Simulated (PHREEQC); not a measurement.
Make-up at 55 °C: 17 mmol/kgw Al2(SO4)3. Closed to the air; pH follows from the charge balance.

Equilibrium calculation in PHREEQC: ion-association model, wateq4f.dat.

### Question
Give the saturation index SI = log(IAP/K) of Al(OH)3(a) (Al(OH)3), Boehmite (AlOOH), Gibbsite (Al(OH)3), before anything precipitates. Which could form?

### Answer
Al(OH)3(a) -1.22; Boehmite +1.11; Gibbsite +1.22. Supersaturated: Boehmite, Gibbsite. (pH 3.65.)

Constants without temperature data keep their 25 °C values here.
